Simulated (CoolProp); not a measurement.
The fluid at 293.15 K and 0.532 MPa (gas) is heated at constant pressure to 407.2 K. The same conditions are run with several fluids, on thermodynamics alone (safety and materials aside).

Values from CoolProp's reference Helmholtz-energy equation of state of each fluid (carbonyl sulfide: Lemmon 2006; CHF3 (R23): Penoncello 2003; dry air: Lemmon 2000; nitrogen: Span 2000). Blends and air are pseudo-pure fits.

```
fluid             heat (kJ/kg)  final density (kg/m³)
----------------  ------------  ---------------------
carbonyl sulfide          87.4                   9.66
CHF3 (R23)                94.4                   11.1
dry air                    116                   4.55
nitrogen                   119                   4.39
```
